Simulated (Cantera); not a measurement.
Input: 1 mol SiC, 0.55 mol CO₂, 5.4 mol N₂, equilibrated at 133 Pa.

Cantera equilibrium calculation (NASA polynomials, part measured and part estimated; ideal gas, pure solids and liquids). Candidate condensed phases: C, Si, SiC, SiO₂, Si₂N₂O, Si₃N₄; 34 gas species. The tables' values for SiN are old estimates; treat these amounts as uncertain. Equilibrium is a limit: real reactors are often held back by kinetics, nucleation or transport. All values below are at 1627 °C.

Base state: N₂ 0.829, CO 0.128, SiO 0.0410, Si 0.00233, Si₂C 4.08e-5, SiN 2.59e-5 (mole fractions); condensed: SiC(s).

Problem. What changes in the equilibrium state with this change: CO₂ from 0.55 to 1.5 mol?

Solution. 
```
species       before    after
-----------  -------  -------
N₂             0.829    0.641
CO             0.128    0.268
SiO           0.0410   0.0878
SiN          2.59e-5  2.30e-5
Si₂C         4.08e-5  4.13e-5
Si           0.00233  0.00235
SiC(s), mol    0.717    0.239
```
